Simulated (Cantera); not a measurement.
Cantera run:

```python
import numpy as np
import cantera as ct

gas_names = """
    O2 N2
""".split()
cond_names = """
    Ti(b) TiN(s) TiO(b) TiO2(ru) Ti2O3(b) Ti3O5(b) Ti4O7(s)
""".split()


# ... load() reads the species with a 1 bar reference pressure and builds the phases ...
species = {s.name: s for s in load("nasa_gas.yaml", gas_names) + load("nasa_condensed.yaml", cond_names)}
T = 1850
g = {n: (s.thermo.h(T) - T * s.thermo.s(T)) / (ct.gas_constant * T * np.log(10)) for n, s in species.items()}
valid = cond_names  # the entries whose range holds T


def stable(la, lb):
    # potentials (over RT ln 10) of the two non-metals from log10 p(O2) and log10 p(N2) in bar
    mu = {}
    mu["O"] = (g["O2"] + la) / 2
    mu["N"] = (g["N2"] + lb) / 2
    cost = {}
    for n in valid:
        c = species[n].composition
        cost[n] = (g[n] - sum(c.get(e, 0) * m for e, m in mu.items())) / c["Ti"]
    return min(cost, key=cost.get)


results = []
for lb in [0, -1.2, -2.4, -3.7, -4.9, -6.1, -7.3, -8.6, -9.8, -11]:
    row = [stable(la, lb) for la in [-14, -13.3, -12.7, -12, -11.4, -10.7, -10.1, -9.4, -8.8, -8.1, -7.5, -6.8, -6.2, -5.5, -4.9, -4.2, -3.6, -2.9, -2.3, -1.6, -1, -0.3, 0.3, 1]]
    results.append(row)
    print(f"{lb:6.1f}  " + " ".join(f"{valid.index(n):x}" for n in row))
print("key: " + ", ".join(f"{i:x} {n}" for i, n in enumerate(valid)))
```

It prints:

```
   0.0  1 1 5 5 5 5 6 3 3 3 3 3 3 3 3 3 3 3 3 3 3 3 3 3
  -1.2  1 5 5 5 5 5 6 3 3 3 3 3 3 3 3 3 3 3 3 3 3 3 3 3
  -2.4  4 5 5 5 5 5 6 3 3 3 3 3 3 3 3 3 3 3 3 3 3 3 3 3
  -3.7  4 5 5 5 5 5 6 3 3 3 3 3 3 3 3 3 3 3 3 3 3 3 3 3
  -4.9  4 5 5 5 5 5 6 3 3 3 3 3 3 3 3 3 3 3 3 3 3 3 3 3
  -6.1  4 5 5 5 5 5 6 3 3 3 3 3 3 3 3 3 3 3 3 3 3 3 3 3
  -7.3  4 5 5 5 5 5 6 3 3 3 3 3 3 3 3 3 3 3 3 3 3 3 3 3
  -8.6  4 5 5 5 5 5 6 3 3 3 3 3 3 3 3 3 3 3 3 3 3 3 3 3
  -9.8  4 5 5 5 5 5 6 3 3 3 3 3 3 3 3 3 3 3 3 3 3 3 3 3
 -11.0  4 5 5 5 5 5 6 3 3 3 3 3 3 3 3 3 3 3 3 3 3 3 3 3
key: 0 Ti(b), 1 TiN(s), 2 TiO(b), 3 TiO2(ru), 4 Ti2O3(b), 5 Ti3O5(b), 6 Ti4O7(s)
```

Standard-state values (1 bar) from the NASA 1993 polynomials, evaluated with Cantera. TiN, TiO: taken at fixed stoichiometry. Not in the tables: Magnéli phases beyond Ti4O7, Ti2N.
